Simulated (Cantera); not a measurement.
Feed: 1 mol Ti(OiPr)₄, 21 mol NH₃, 9.5 mol N₂, held at 1075 K and 1.33 mbar.

These are equilibrium values from Cantera (NASA tables, ideal gas, pure condensed phases), not measurements of a reactor. Candidate condensed phases: C, C₆H₆, C₇H₈, C₈H₁₈, H₂O, Ti, TiC, TiN, TiO, TiO₂, Ti₂O₃, Ti₃O₅, Ti₄O₇; 139 gas species. The feed counts by its element totals alone. TiN: taken at fixed stoichiometry. Equilibrium is a limit: real reactors are often held back by kinetics, nucleation or transport.

Base state: H₂ 0.659, N₂ 0.283, CO 0.0580, CH₄ 2.61e-5 (mole fractions); condensed: C(graphite) + TiN(s).

What changes in the equilibrium state with this change: temperature from 1075 K to 1573.15 K?


```
species            before     after
----------------  -------  --------
H₂                  0.659     0.654
N₂                  0.283     0.287
CO                 0.0580    0.0575
H                 3.26e-7  0.000902
C₂H₂ (acetylene)  4.96e-9   1.35e-5
HNC               1.68e-8   1.59e-5
HCN               6.84e-6  0.000749
C(graphite), mol     8.00      6.94
TiN(s), mol          1.00         0
TiC(s), mol             0      1.00
```
TiC: taken at fixed stoichiometry.
